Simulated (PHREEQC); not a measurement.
**Acid mine or pickling water: an equilibrium model**

A made-up water analysis in mg/kgw, 82 °C, pH 2.94, pe 10.3:

```
constituent  mg/kgw
-----------  ------
Na              336
K              8.84
Ca              782
Mg              262
Cl              452
S(6) as SO4    3960
Fe(3)           308
Zn             25.2
Ba             4.48
```

Valence states are taken as typed.

All values are PHREEQC results (ion-association model, wateq4f.dat), not measurements.

Give the saturation index SI = log(IAP/K) of Jarosite-K (KFe3(SO4)2(OH)6), Barite (BaSO4), Gypsum (CaSO4:2H2O), Goslarite (ZnSO4:7H2O), Halite (NaCl), Jarosite-Na (NaFe3(SO4)2(OH)6), before anything precipitates. Which could form?

Jarosite-K +6.78; Barite +2.07; Gypsum +0.17; Goslarite -4.77; Halite -5.68; Jarosite-Na +5.27. Supersaturated: Jarosite-K, Barite, Gypsum, Jarosite-Na. (pH 2.94.)

At this temperature some constants are extrapolated from 25 °C, and those without enthalpy data are left unchanged.
